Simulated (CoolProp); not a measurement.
The fluid at 300 K and 7.15 MPa is throttled through a valve to 1.68 MPa with no heat exchange. The same conditions are run with several fluids, on thermodynamics alone (safety and materials aside).

Values from CoolProp's reference Helmholtz-energy equation of state of each fluid (octamethylcyclotetrasiloxane (D4): Thol 2015; R22: Kamei 1995; propane: Lemmon 2009; R1234yf: Lemmon 2022; methanol: de Reuck 1993).

Rank octamethylcyclotetrasiloxane (D4), R22, propane, R1234yf, methanol by temperature change (K), highest first.

octamethylcyclotetrasiloxane (D4) (+2.2), methanol (+1.8), propane (+0.5), R1234yf (+0.3), R22 (+0.2)

```json
[
 {"fluid": "octamethylcyclotetrasiloxane (D4)", "final density (kg/m³)": "949"},
 {"fluid": "R22", "final density (kg/m³)": "1190"},
 {"fluid": "propane", "final density (kg/m³)": "491"},
 {"fluid": "R1234yf", "final density (kg/m³)": "1090"},
 {"fluid": "methanol", "final density (kg/m³)": "785"}
]
```
